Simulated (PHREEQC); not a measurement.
A made-up water analysis in mg/kgw, 25 °C, pH 4.17, pe 10.8: Na 1630; K 423; Ca 463; Mg 204; Cl 1280; S(6) as SO4 3890; Br 22.3; Si as SiO2 7.73.

Valence states are taken as typed.

Equilibrium calculation in PHREEQC: ion-association model, phreeqc.dat.

Problem. Give the saturation index SI = log(IAP/K) of Quartz (SiO2), SiO2(a) (SiO2), Halite (NaCl), before anything precipitates. Which could form?

Solution. Quartz +0.11; SiO2(a) -1.16; Halite -4.43. Supersaturated: Quartz. (pH 4.17.)
